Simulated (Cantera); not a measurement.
Cantera run, input and output.

```python
import numpy as np
import cantera as ct

gas = ct.Solution("gri30.yaml")
gas.TPX = 1350, 130000, {'C2H6': 0.026, 'O2': 0.0094, 'N2': 7.8}
inlet = ct.Reservoir(gas, clone=True)

reactor = ct.IdealGasConstPressureReactor(gas, energy="off", clone=False)
exhaust = ct.Reservoir(gas, clone=True)
tau = [4.5, 1.5, 0.47, 0.15, 0.049, 0.016, 0.005, 0.0016, 0.00052, 0.00017][0]
for a, b in ((inlet, reactor), (reactor, exhaust)):
    ct.MassFlowController(a, b, mdot=lambda t: reactor.mass / tau)
net = ct.ReactorNet([reactor])
show = ['C2H6', 'O2', 'CH3', 'NO', 'N2O', 'OH']

rows = []
print(f"{'tau/s':>10s}{'T/K':>9s}" + "".join(f"{s:>11s}" for s in show))
for tau in [4.5, 1.5, 0.47, 0.15, 0.049, 0.016, 0.005, 0.0016, 0.00052, 0.00017]:
    net.initial_time = 0.0
    net.advance(30 * tau)
    before = gas.X
    net.advance(40 * tau)
    drift = np.max(np.abs(gas.X - before) / (gas.X + 1e-9))
    rows.append([gas.T, *gas[show].X, drift])
    print(f"{tau:10.3e}{gas.T:9.1f}" + "".join(f"{x:11.3e}" for x in gas[show].X))
```

Output:

```
     tau/s      T/K       C2H6         O2        CH3         NO        N2O         OH
 4.500e+00   1350.0  1.217e-05  5.595e-05  3.262e-06  1.380e-09  1.631e-10  3.815e-09
 1.500e+00   1350.0  2.213e-05  8.986e-05  4.425e-06  2.567e-09  2.896e-10  7.363e-09
 4.700e-01   1350.0  4.128e-05  1.444e-04  6.166e-06  4.951e-09  4.668e-10  1.564e-08
 1.500e-01   1350.0  7.854e-05  2.285e-04  8.794e-06  8.898e-09  6.695e-10  3.390e-08
 4.900e-02   1350.0  1.572e-04  3.581e-04  1.288e-05  1.337e-08  8.592e-10  7.162e-08
 1.600e-02   1350.0  3.417e-04  5.564e-04  1.925e-05  1.468e-08  9.353e-10  1.402e-07
 5.000e-03   1350.0  8.250e-04  8.442e-04  2.866e-05  8.436e-09  7.163e-10  2.206e-07
 1.600e-03   1350.0  1.818e-03  1.092e-03  3.770e-05  1.807e-09  2.866e-10  2.080e-07
 5.200e-04   1350.0  2.760e-03  1.177e-03  3.918e-05  3.164e-10  7.236e-11  1.428e-07
 1.700e-04   1350.0  3.181e-03  1.196e-03  2.875e-05  3.432e-11  1.494e-11  7.878e-08
```

Detailed kinetics in Cantera: GRI-Mech 3.0 (53 species, 325 reactions). GRI-Mech 3.0 stops at C3 and has no aromatics, soot or wall deposition, so with more carbon than oxygen in the feed, carbon stays in small species such as C2H2 where larger ones or solid carbon would form.
